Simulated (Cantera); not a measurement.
# Dilute partial oxidation

A perfectly stirred reactor is fed with 2.71 % CH3OH, 0.513 % O2, 96.8 % N2, at 50000 Pa; it is held at 1523 K, and followed from long to short residence time.

Cantera simulation using GRI-Mech 3.0 (53 species, 325 reactions); the numbers are that mechanism's predictions, not measurements. GRI-Mech 3.0 was tuned for natural gas; its chemistry of methanol as a main component is partial and can be far from experiment.

```json
[
 {"τ (s)": "9.6", "x CH3OH": "1.25e-6", "x O2": "6.66e-6", "x H2O2": "7.86e-12", "x NO": "2.22e-8", "x CH2CO": "1.94e-8", "x CH4": "0.000136", "x C2H4": "2.77e-7"},
 {"τ (s)": "1.5", "x CH3OH": "3.44e-6", "x O2": "1.82e-5", "x H2O2": "3.29e-11", "x NO": "9.54e-8", "x CH2CO": "4.02e-8", "x CH4": "0.000138", "x C2H4": "3.95e-7"},
 {"τ (s)": "0.23", "x CH3OH": "1.19e-5", "x O2": "6.12e-5", "x H2O2": "2.05e-10", "x NO": "1.66e-7", "x CH2CO": "1.22e-7", "x CH4": "0.000214", "x C2H4": "1.05e-6"},
 {"τ (s)": "0.036", "x CH3OH": "4.61e-5", "x O2": "0.000217", "x H2O2": "1.96e-9", "x NO": "1.79e-7", "x CH2CO": "3.55e-7", "x CH4": "0.000347", "x C2H4": "3.36e-6"},
 {"τ (s)": "0.0056", "x CH3OH": "0.000259", "x O2": "0.000815", "x H2O2": "3.93e-8", "x NO": "1.19e-7", "x CH2CO": "7.64e-7", "x CH4": "0.000465", "x C2H4": "6.61e-6"},
 {"τ (s)": "0.00086", "x CH3OH": "0.00678", "x O2": "0.00241", "x H2O2": "7.95e-6", "x NO": "7.63e-9", "x CH2CO": "1.56e-6", "x CH4": "0.000113", "x C2H4": "4.03e-7"},
 {"τ (s)": "0.00013", "x CH3OH": "0.0253", "x O2": "0.00482", "x H2O2": "6.61e-6", "x NO": "1.65e-9", "x CH2CO": "1.74e-7", "x CH4": "1.33e-5", "x C2H4": "2.03e-7"}
]
```
x: mole fraction; the columns are a selection and need not sum to one.
